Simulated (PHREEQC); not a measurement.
0.058 g of hydrous ferric oxide (600 m²/g; 0.2 weak and 0.005 strong sites per Fe, Dzombak-Morel constants, diffuse double layer) in 1 kg of water with 0.1 mol/kgw of an inert sodium salt and 7.4e-05 mol/kgw NaAsO2 and 3.6e-05 mol/kgw H3BO3, at 25 °C; the pH is set by adding NaOH or the inert anion's acid. The system is closed to oxygen. The system is closed to CO2. Precipitation was switched off in this run.

Base run: PHREEQC, ion-association model, wateq4f.dat. Each further column changes one thing. The table gives As sorbed (%).

```tsv
pH	base	no electrostatic term (-no_edl)	background salt from 0.1 to 0.01 mol/kgw	oxide from 0.058 to 0.29 g/kgw
3	28.5	0.2	59.6	72.0
3.5	45.6	0.6	73.2	87.6
4.5	74.1	5.1	86.8	97.3
5	82.3	13.9	89.5	98.3
5.5	87.2	31.1	91.0	98.7
6.5	91.3	73.6	92.1	99.1
7	92.0	85.5	92.3	99.1
7.5	92.3	90.7	92.3	99.1
8.5	90.8	90.1	90.9	98.9
9	86.9	81.4	87.8	98.3
```

The oxide is taken as insoluble; below pH 4 it would dissolve.
